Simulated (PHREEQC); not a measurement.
A solution holds 0.0018 mol CdCl2, 0.00014 mol NiCl2 and 0.0028 mol Na2SO4 per kg of water, at 25 °C. Closed to the air; pH follows from the charge balance.

Model: ion-association model, wateq4f.dat, run in PHREEQC.

Task: Give the saturation index SI = log(IAP/K) of Cd(OH)2 (Cd(OH)2), Morenosite (NiSO4:7H2O), Ni(OH)2 (Ni(OH)2), CdOHCl (CdOHCl), before anything precipitates. Which could form?

Result: Cd(OH)2 -3.95; Morenosite -4.58; Ni(OH)2 -2.10; CdOHCl -2.72. All of them are undersaturated. (pH 6.41.)
